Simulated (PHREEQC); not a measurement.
PHREEQC input (ion-association model, phreeqc.dat):

```
SOLUTION 1
  temp 5
  units mmol/kgw
  pH 7 charge
  S(6) 1.39
  Ca 0.78
  Na 1.22
  Cl 0.053
  K 0.053
END
```

Output:

```
Initial solution 1.

-----------------------------Solution composition------------------------------

	Elements           Molality       Moles

	Ca                7.800e-04   7.800e-04
	Cl                5.300e-05   5.300e-05
	K                 5.300e-05   5.300e-05
	Na                1.220e-03   1.220e-03
	S(6)              1.390e-03   1.390e-03

----------------------------Description of solution----------------------------

                                       pH  =   7.367      Charge balance
                                       pe  =   4.000
    Specific Conductance (µS/cm,   5°C)  = 194
                        Density (g/cm³)  =   1.00016
                               Volume (L)  =   1.00004
                        Activity of water  =   1.000
                 Ionic strength (mol/kgw)  =   4.676e-03
                       Mass of water (kg)  =   1.000e+00
                 Total alkalinity (eq/kg)  =   4.578e-19
                       Temperature (°C)  =   5.00
                  Electrical balance (eq)  =  -1.757e-15
 Percent error, 100*(Cat-|An|)/(Cat+|An|)  =  -0.00
                               Iterations  =   4
                                  Total H  = 1.110124e+02
                                  Total O  = 5.551178e+01

----------------------------Distribution of species----------------------------

                                               Log       Log       Log    mole V
   Species          Molality    Activity  Molality  Activity     Gamma  cm³/mol

   OH-             4.663e-08   4.338e-08    -7.331    -7.363    -0.031     -5.48
   H+              4.584e-08   4.296e-08    -7.339    -7.367    -0.028      0.00
   H2O             5.551e+01   9.999e-01     1.744    -0.000     0.000     18.02
Ca            7.800e-04
   Ca+2            7.009e-04   5.306e-04    -3.154    -3.275    -0.121    -18.53
   CaSO4           7.913e-05   7.922e-05    -4.102    -4.101     0.000      6.45
   CaOH+           2.201e-09   2.050e-09    -8.657    -8.688    -0.031     (0)
   CaHSO4+         1.896e-11   1.766e-11   -10.722   -10.753    -0.031     (0)
Cl            5.300e-05
   Cl-             5.300e-05   4.933e-05    -4.276    -4.307    -0.031     16.99
H(0)          3.232e-26
   H2              1.616e-26   1.618e-26   -25.792   -25.791     0.000     28.63
K             5.300e-05
   K+              5.275e-05   4.908e-05    -4.278    -4.309    -0.031      8.13
   KSO4-           2.508e-07   2.339e-07    -6.601    -6.631    -0.030     33.25
Na            1.220e-03
   Na+             1.215e-03   1.132e-03    -2.916    -2.946    -0.031     -2.90
   NaSO4-          5.235e-06   4.884e-06    -5.281    -5.311    -0.030     14.15
   NaOH            4.906e-21   4.911e-21   -20.309   -20.309     0.000     (0)
O(0)          0.000e+00
   O2              0.000e+00   0.000e+00   -47.717   -47.716     0.000     28.29
S(6)          1.390e-03
   SO4-2           1.305e-03   9.861e-04    -2.884    -3.006    -0.122     10.40
   CaSO4           7.913e-05   7.922e-05    -4.102    -4.101     0.000      6.45
   NaSO4-          5.235e-06   4.884e-06    -5.281    -5.311    -0.030     14.15
   KSO4-           2.508e-07   2.339e-07    -6.601    -6.631    -0.030     33.25
   HSO4-           2.973e-09   2.768e-09    -8.527    -8.558    -0.031     38.23
   CaHSO4+         1.896e-11   1.766e-11   -10.722   -10.753    -0.031     (0)

------------------------------Saturation indices-------------------------------

  Phase               SI** log IAP   log K(278 K,   1 atm)

  Gypsum           -1.68     -6.28   -4.60  CaSO4:2H2O
  H2(g)           -22.76    -25.79   -3.03  H2
  H2O(g)           -2.06     -0.00    2.06  H2O
  Halite           -8.81     -7.25    1.55  NaCl
  O2(g)           -45.00    -47.72   -2.71  O2
  Sylvite          -9.41     -8.62    0.79  KCl

**For a gas, SI = log10(fugacity). Fugacity = pressure * phi / 1 atm.
  For ideal gases, phi = 1.
```

No solid was allowed to form. At this temperature some constants are extrapolated from 25 °C, and those without enthalpy data are left unchanged. Rows of some solids may be left out of the saturation table. The pe isn't typed and stays at its default of 4, so the indices of metals, sulfur and redox gases mean little. Solids whose constants lack an enthalpy keep their 25 °C log K in the table.
